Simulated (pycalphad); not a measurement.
Computed with pycalphad from the COST 507 light-alloy database (1999), at 1 atm. The data set is of 1999 and partly superseded. Kinetics are ignored, which matters at the lower temperatures.

**Question.** Which phases does C-48 at.% Hf hold at 2840 °C, with what compositions and amounts?

**Answer.** graphite with none at.% Hf and fcc with 50.1 at.% Hf. The lever rule gives (48 − 0.0)/(50.1 − 0.0) = 0.96 of fcc and 0.04 of graphite.

**Question.** Which phases does C-37 at.% Hf hold at 1534 °C, with what compositions and amounts?

**Answer.** graphite with none at.% Hf and fcc with 50.2 at.% Hf. The lever rule gives (37 − 0.0)/(50.2 − 0.0) = 0.74 of fcc and 0.26 of graphite.

**Question.** Which phases does C-39 at.% Hf hold at 1300 °C, with what compositions and amounts?

**Answer.** graphite with none at.% Hf and fcc with 50.3 at.% Hf. The lever rule gives (39 − 0.0)/(50.3 − 0.0) = 0.78 of fcc and 0.22 of graphite.

**Question.** Which phases does C-24 at.% Hf hold at 974 °C, with what compositions and amounts?

**Answer.** graphite with none at.% Hf and fcc with 50.3 at.% Hf. The lever rule gives (24 − 0.0)/(50.3 − 0.0) = 0.48 of fcc and 0.52 of graphite.

An entry "none" or "no" means that the model of the phase leaves that element out. The fcc model also describes the rock-salt carbide or nitride (TiC, TiN, HfC).
